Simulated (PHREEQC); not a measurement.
PHREEQC input (ion-association model, phreeqc.dat):

```
SOLUTION 1
  temp 25
  units mmol/kgw
  pH 7 charge
  F 51.28
  N(-3) 0.17
  Si 0.99
END
```

Output (species under 1e-12 mol/kgw left out):

```
Initial solution 1.

-----------------------------Solution composition------------------------------

	Elements           Molality       Moles

	F                 5.128e-02   5.128e-02
	N(-3)             1.700e-04   1.700e-04
	Si                9.900e-04   9.900e-04

----------------------------Description of solution----------------------------

                                       pH  =   2.191      Charge balance
                                       pe  =   4.000
    Specific Conductance (µS/cm,  25°C)  = 2537
                        Density (g/cm³)  =   0.99755
                               Volume (L)  =   1.00351
                        Activity of water  =   0.999
                 Ionic strength (mol/kgw)  =   8.161e-03
                       Mass of water (kg)  =   1.000e+00
                 Total alkalinity (eq/kg)  =  -5.111e-02
                       Temperature (°C)  =  25.00
                  Electrical balance (eq)  =  -1.370e-12
 Percent error, 100*(Cat-|An|)/(Cat+|An|)  =  -0.00
                               Iterations  =  12
                                  Total H  = 1.110603e+02
                                  Total O  = 5.550622e+01

----------------------------Distribution of species----------------------------

                                               Log       Log       Log    mole V
   Species          Molality    Activity  Molality  Activity     Gamma  cm³/mol

   H+              7.001e-03   6.439e-03    -2.155    -2.191    -0.036      0.00
   OH-             1.729e-12   1.571e-12   -11.762   -11.804    -0.042     -4.04
   H2O             5.551e+01   9.991e-01     1.744    -0.000     0.000     18.07
F             5.128e-02
   HF              3.947e-02   3.954e-02    -1.404    -1.403     0.001     12.50
   F-              4.508e-03   4.095e-03    -2.346    -2.388    -0.042     -1.26
   SiF6-2          9.900e-04   6.841e-04    -3.004    -3.165    -0.160     42.79
   HF2-            6.828e-04   6.213e-04    -3.166    -3.207    -0.041     22.12
N(-3)         1.700e-04
   NH4+            1.700e-04   1.540e-04    -3.770    -3.812    -0.043     18.01
   NH3             1.361e-11   1.363e-11   -10.866   -10.865     0.001     24.42
Si            9.900e-04
   SiF6-2          9.900e-04   6.841e-04    -3.004    -3.165    -0.160     42.79
   H4SiO4          5.548e-11   5.559e-11   -10.256   -10.255     0.001     52.08

------------------------------Saturation indices-------------------------------

  Phase               SI** log IAP   log K(298 K,   1 atm)

  Chalcedony       -6.70    -10.25   -3.55  SiO2
  H2(g)           -12.43    -15.53   -3.10  H2
  H2O(g)           -1.50     -0.00    1.50  H2O
  NH3(g)          -12.66    -10.87    1.80  NH3
  O2(g)           -58.42    -61.32   -2.89  O2
  Quartz           -6.27    -10.25   -3.98  SiO2
  SiO2(a)          -7.54    -10.25   -2.71  SiO2

**For a gas, SI = log10(fugacity). Fugacity = pressure * phi / 1 atm.
  For ideal gases, phi = 1.
```

Precipitation was switched off in this run. Complexes and solids missing from the database can't appear. SiF6-2 is the database's only silicon fluoride. Rows of some solids may be left out of the saturation table. The pe isn't typed and stays at its default of 4, so the indices of metals, sulfur and redox gases mean little. The printed conductance leaves out ions that have no diffusion coefficient in the database.
